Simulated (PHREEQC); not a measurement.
Part of a PHREEQC output (ion-association model, wateq4f.dat) (species under 1e-09 mol/kgw left out):

```
Initial solution 1.

-----------------------------Solution composition------------------------------

	Elements           Molality       Moles

	As(5)             1.220e-03   1.220e-03
	P                 2.200e-03   2.200e-03

----------------------------Description of solution----------------------------

                                       pH  =   2.625      Charge balance
                                       pe  =   4.000
                        Activity of water  =   1.000
                 Ionic strength (mol/kgw)  =   2.496e-03
                       Mass of water (kg)  =   1.000e+00
                 Total alkalinity (eq/kg)  =  -3.420e-03
                       Temperature (°C)  =  25.00
                  Electrical balance (eq)  =  -6.867e-15
 Percent error, 100*(Cat-|An|)/(Cat+|An|)  =  -0.00
                               Iterations  =   9
                                  Total H  = 1.110227e+02
                                  Total O  = 5.551990e+01

----------------------------Distribution of species----------------------------

                                               Log       Log       Log    mole V
   Species          Molality    Activity  Molality  Activity     Gamma  cm³/mol

   H+              2.496e-03   2.372e-03    -2.603    -2.625    -0.022      0.00
   H2O             5.551e+01   9.999e-01     1.744    -0.000     0.000     18.07
As(5)         1.220e-03
   H2AsO4-         8.427e-04   7.976e-04    -3.074    -3.098    -0.024     (0)
   H3AsO4          3.772e-04   3.775e-04    -3.423    -3.423     0.000     (0)
   HAsO4-2         2.899e-08   2.327e-08    -7.538    -7.633    -0.096     (0)
P             2.200e-03
   H2PO4-          1.653e-03   1.567e-03    -2.782    -2.805    -0.023     (0)
   H3PO4           5.467e-04   5.470e-04    -3.262    -3.262     0.000     (0)
   HPO4-2          5.094e-08   4.101e-08    -7.293    -7.387    -0.094     (0)

------------------------------Saturation indices-------------------------------

  Phase               SI** log IAP   log K(298 K,   1 atm)

  As2O5(cr)       -15.07     -6.85    8.23  As2O5
  H2(g)           -13.25    -16.40   -3.15  H2
  H2O(g)           -1.51     -0.00    1.51  H2O
  O2(g)           -56.69    -59.58   -2.89  O2

**For a gas, SI = log10(fugacity). Fugacity = pressure * phi / 1 atm.
  For ideal gases, phi = 1.
```

### Question
What share of the P does its main species hold, and what mean charge does dissolved P carry?

### Answer
H2PO4- holds 75 % of the P; over all its species the charge per P is -0.75.

Precipitation was switched off in this run. H3PO4, which wateq4f.dat lacks, is added to it with the constant of phreeqc.dat. Rows of some solids may be left out of the saturation table. The pe isn't typed and stays at its default of 4, so the indices of metals, sulfur and redox gases mean little.
